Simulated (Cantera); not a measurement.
Cantera run:

```python
import numpy as np
import cantera as ct

gas_names = """
    N2 NO2 N2O
""".split()
cond_names = """
    MgO(s) MgO(L) Mg(cr) Mg(L)
""".split()


def load(file, names, dense=False):
    # The tables refer to 1 bar. Condensed volumes are neglected.
    table = {s.name: s for s in ct.Species.list_from_file(file)}
    out = []
    for n in names:
        d = dict(table[n].input_data)
        d["thermo"] = dict(d["thermo"], **{"reference-pressure": 1e5})
        if dense:
            d["equation-of-state"] = {"model": "constant-volume", "density": "1e6 g/cm^3"}
        out.append(ct.Species.from_dict(d))
    return out


species = {s.name: s for s in load("nasa_gas.yaml", gas_names) + load("nasa_condensed.yaml", cond_names)}
# Each term lists the table entries of one substance; the one whose range holds T is used.
reactions = {
    'N2(g) + 4 MgO = 4 Mg + 2 NO2(g)':
        [(-1, ['N2']), (-4, ['MgO(s)', 'MgO(L)']), (4, ['Mg(cr)', 'Mg(L)']), (2, ['NO2'])],
    '3 Mg + 2 NO2(g) = 3 MgO + N2O(g)':
        [(-3, ['Mg(cr)', 'Mg(L)']), (-2, ['NO2']), (3, ['MgO(s)', 'MgO(L)']), (1, ['N2O'])],
}


def pick(names, T):
    return next(species[n] for n in names if species[n].thermo.min_temp <= T <= species[n].thermo.max_temp)


results = []
for label, terms in reactions.items():
    print(label)
    print("     T/K   dH/kJ  dS/(J/K)   dG/kJ   log10 K")
    for T in [300, 625, 650, 675, 700, 725, 750, 775, 800, 825]:
        used = [(nu, pick(names, T)) for nu, names in terms]
        dH = sum(nu * s.thermo.h(T) for nu, s in used) / 1e6
        dS = sum(nu * s.thermo.s(T) for nu, s in used) / 1e3
        dG = dH - T * dS / 1e3
        logK = -dG * 1e6 / (ct.gas_constant * T * np.log(10))
        results.append((label, T, dH, dS, dG, logK, [s.name for _, s in used]))
        print(f"{T:8g} {dH:8.1f} {dS:8.1f} {dG:8.1f} {logK:8.2f}")
```

Output:

```
N2(g) + 4 MgO = 4 Mg + 2 NO2(g)
     T/K   dH/kJ  dS/(J/K)   dG/kJ   log10 K
     300   2473.4    311.1   2380.1  -414.40
     625   2469.0    301.7   2280.5  -190.59
     650   2468.7    301.2   2273.0  -182.65
     675   2468.4    300.7   2265.4  -175.31
     700   2468.1    300.3   2257.9  -168.48
     725   2467.8    299.9   2250.4  -162.13
     750   2467.6    299.6   2242.9  -156.21
     775   2467.4    299.3   2235.4  -150.66
     800   2467.2    299.0   2228.0  -145.47
     825   2467.0    298.8   2220.5  -140.59
3 Mg + 2 NO2(g) = 3 MgO + N2O(g)
     T/K   dH/kJ  dS/(J/K)   dG/kJ   log10 K
     300  -1790.5   -277.1  -1707.4   297.28
     625  -1786.9   -269.4  -1618.5   135.27
     650  -1786.6   -268.9  -1611.8   129.52
     675  -1786.3   -268.4  -1605.1   124.21
     700  -1786.0   -268.0  -1598.4   119.27
     725  -1785.7   -267.6  -1591.7   114.67
     750  -1785.4   -267.2  -1585.0   110.39
     775  -1785.2   -266.9  -1578.3   106.38
     800  -1784.9   -266.6  -1571.6   102.62
     825  -1784.7   -266.4  -1565.0    99.08
```

Standard-state values (1 bar) from the NASA 1993 polynomials, evaluated with Cantera. Condensed species are held in their standard states even where they would react or evaporate.
